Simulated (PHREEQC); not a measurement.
Part of a PHREEQC output (ion-association model, wateq4f.dat) (species under 1e-09 mol/kgw left out):

```
Initial solution 1.

-----------------------------Solution composition------------------------------

	Elements           Molality       Moles

	Cl                5.200e-03   5.200e-03
	K                 2.600e-03   2.600e-03
	N(-3)             5.200e-03   5.200e-03
	P                 1.300e-03   1.300e-03

----------------------------Description of solution----------------------------

                                       pH  =   7.944      Charge balance
                                       pe  =   4.000
                        Activity of water  =   1.000
                 Ionic strength (mol/kgw)  =   8.771e-03
                       Mass of water (kg)  =   1.000e+00
                 Total alkalinity (eq/kg)  =   1.300e-03
                       Temperature (°C)  =  20.00
                  Electrical balance (eq)  =   2.546e-15
 Percent error, 100*(Cat-|An|)/(Cat+|An|)  =   0.00
                               Iterations  =   9
                                  Total H  = 1.110345e+02
                                  Total O  = 5.551142e+01

----------------------------Distribution of species----------------------------

                                               Log       Log       Log    mole V
   Species          Molality    Activity  Molality  Activity     Gamma  cm³/mol

   OH-             6.590e-07   5.972e-07    -6.181    -6.224    -0.043     (0)
   H+              1.238e-08   1.137e-08    -7.907    -7.944    -0.037      0.00
   H2O             5.551e+01   9.998e-01     1.744    -0.000     0.000     18.05
Cl            5.200e-03
   Cl-             5.200e-03   4.714e-03    -2.284    -2.327    -0.043     (0)
K             2.600e-03
   K+              2.596e-03   2.353e-03    -2.586    -2.628    -0.043     (0)
   KHPO4-          3.918e-06   3.568e-06    -5.407    -5.448    -0.041     (0)
N(-3)         5.200e-03
   NH4+            5.040e-03   4.576e-03    -2.298    -2.340    -0.042     (0)
   NH3             1.601e-04   1.601e-04    -3.795    -3.795     0.000     (0)
P             1.300e-03
   HPO4-2          1.135e-03   7.777e-04    -2.945    -3.109    -0.164     (0)
   H2PO4-          1.609e-04   1.465e-04    -3.794    -3.834    -0.041     (0)
   KHPO4-          3.918e-06   3.568e-06    -5.407    -5.448    -0.041     (0)
   PO4-3           6.526e-08   2.786e-08    -7.185    -7.555    -0.370     (0)

------------------------------Saturation indices-------------------------------

  Phase               SI** log IAP   log K(293 K,   1 atm)

  H2(g)           -23.89    -27.02   -3.13  H2
  H2O(g)           -1.64     -0.00    1.64  H2O
  NH3(g)           -5.67     -3.80    1.87  NH3
  O2(g)           -37.13    -39.99   -2.85  O2

**For a gas, SI = log10(fugacity). Fugacity = pressure * phi / 1 atm.
  For ideal gases, phi = 1.
```

### Question
What share of the N does its main species hold, and what mean charge does dissolved N carry?

### Answer
NH4+ holds 97 % of the N; over all its species the charge per N is 0.97.

No solid was allowed to form. Species that the database lacks are ignored. H3PO4, which wateq4f.dat lacks, is added to it with the constant of phreeqc.dat. Rows of some solids may be left out of the saturation table. The pe isn't typed and stays at its default of 4, so the indices of metals, sulfur and redox gases mean little.
